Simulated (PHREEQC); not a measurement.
PHREEQC input (ion-association model, wateq4f.dat):

```
SOLUTION 1
  temp 25
  units mmol/kgw
  pH 7 charge
  S(6) 37
  Zn 37
  Cl 3.2
  Na 3.2
END
```

Output (species under 1e-08 mol/kgw left out):

```
Initial solution 1.

-----------------------------Solution composition------------------------------

	Elements           Molality       Moles

	Cl                3.200e-03   3.200e-03
	Na                3.200e-03   3.200e-03
	S(6)              3.700e-02   3.700e-02
	Zn                3.700e-02   3.700e-02

----------------------------Description of solution----------------------------

                                       pH  =   5.608      Charge balance
                                       pe  =   4.000
                        Activity of water  =   0.999
                 Ionic strength (mol/kgw)  =   8.526e-02
                       Mass of water (kg)  =   1.000e+00
                 Total alkalinity (eq/kg)  =  -1.300e-14
                       Temperature (°C)  =  25.00
                  Electrical balance (eq)  =  -6.372e-10
 Percent error, 100*(Cat-|An|)/(Cat+|An|)  =  -0.00
                               Iterations  =  18
                                  Total H  = 1.110124e+02
                                  Total O  = 5.565422e+01

----------------------------Distribution of species----------------------------

                                               Log       Log       Log    mole V
   Species          Molality    Activity  Molality  Activity     Gamma  cm³/mol

   H+              2.962e-06   2.464e-06    -5.528    -5.608    -0.080      0.00
   H2O             5.551e+01   9.990e-01     1.744    -0.000     0.000     18.07
Cl            3.200e-03
   Cl-             3.128e-03   2.427e-03    -2.505    -2.615    -0.110     (0)
   ZnCl+           7.194e-05   5.615e-05    -4.143    -4.251    -0.108     (0)
   ZnOHCl          2.746e-07   2.801e-07    -6.561    -6.553     0.009     (0)
   ZnCl2           1.399e-07   1.427e-07    -6.854    -6.846     0.009     (0)
Na            3.200e-03
   Na+             3.089e-03   2.447e-03    -2.510    -2.611    -0.101     (0)
   NaSO4-          1.106e-04   8.823e-05    -3.956    -4.054    -0.098     (0)
S(6)          3.700e-02
   SO4-2           1.832e-02   7.194e-03    -1.737    -2.143    -0.406     (0)
   ZnSO4           1.422e-02   1.450e-02    -1.847    -1.839     0.009     (0)
   Zn(SO4)2-2      2.174e-03   8.478e-04    -2.663    -3.072    -0.409     (0)
   NaSO4-          1.106e-04   8.823e-05    -3.956    -4.054    -0.098     (0)
   HSO4-           2.190e-06   1.723e-06    -5.660    -5.764    -0.104     (0)
Zn            3.700e-02
   Zn+2            2.053e-02   8.597e-03    -1.688    -2.066    -0.378     (0)
   ZnSO4           1.422e-02   1.450e-02    -1.847    -1.839     0.009     (0)
   Zn(SO4)2-2      2.174e-03   8.478e-04    -2.663    -3.072    -0.409     (0)
   ZnCl+           7.194e-05   5.615e-05    -4.143    -4.251    -0.108     (0)
   ZnOH+           4.836e-06   3.822e-06    -5.315    -5.418    -0.102     (0)
   ZnOHCl          2.746e-07   2.801e-07    -6.561    -6.553     0.009     (0)
   ZnCl2           1.399e-07   1.427e-07    -6.854    -6.846     0.009     (0)
   Zn(OH)2         1.745e-08   1.779e-08    -7.758    -7.750     0.009     (0)

------------------------------Saturation indices-------------------------------

  Phase               SI** log IAP   log K(298 K,   1 atm)

  Bianchite        -2.45     -4.21   -1.76  ZnSO4:6H2O
  Goslarite        -2.25     -4.21   -1.96  ZnSO4:7H2O
  H2(g)           -19.22    -22.37   -3.15  H2
  H2O(g)           -1.51     -0.00    1.51  H2O
  Halite           -6.81     -5.23    1.58  NaCl
  Mirabilite       -6.26     -7.37   -1.11  Na2SO4:10H2O
  O2(g)           -44.75    -47.65   -2.89  O2
  Thenardite       -7.19     -7.37   -0.18  Na2SO4
  Zincite(c)       -1.99      9.15   11.14  ZnO
  Zincosite        -7.22     -4.21    3.01  ZnSO4
  Zn(OH)2-a        -3.30      9.15   12.45  Zn(OH)2
  Zn(OH)2-b        -2.60      9.15   11.75  Zn(OH)2
  Zn(OH)2-c        -3.05      9.15   12.20  Zn(OH)2
  Zn(OH)2-e        -2.35      9.15   11.50  Zn(OH)2
  Zn(OH)2-g        -2.56      9.15   11.71  Zn(OH)2
  Zn2(OH)2SO4      -2.56      4.94    7.50  Zn2(OH)2SO4
  Zn2(OH)3Cl       -5.12     10.08   15.20  Zn2(OH)3Cl
  Zn3O(SO4)2      -18.29      0.73   19.02  ZnO:2ZnSO4
  Zn4(OH)6SO4      -5.16     23.24   28.40  Zn4(OH)6SO4
  Zn5(OH)8Cl2      -9.19     29.31   38.50  Zn5(OH)8Cl2
  ZnCl2           -14.33     -7.30    7.03  ZnCl2
  ZnMetal         -35.82    -10.07   25.76  Zn
  ZnO(a)           -2.16      9.15   11.31  ZnO
  ZnSO4:H2O        -3.64     -4.21   -0.57  ZnSO4:H2O

**For a gas, SI = log10(fugacity). Fugacity = pressure * phi / 1 atm.
  For ideal gases, phi = 1.
```

This is a speciation only: nothing precipitates in the calculation. Rows of some solids may be left out of the saturation table. The pe isn't typed and stays at its default of 4, so the indices of metals, sulfur and redox gases mean little.
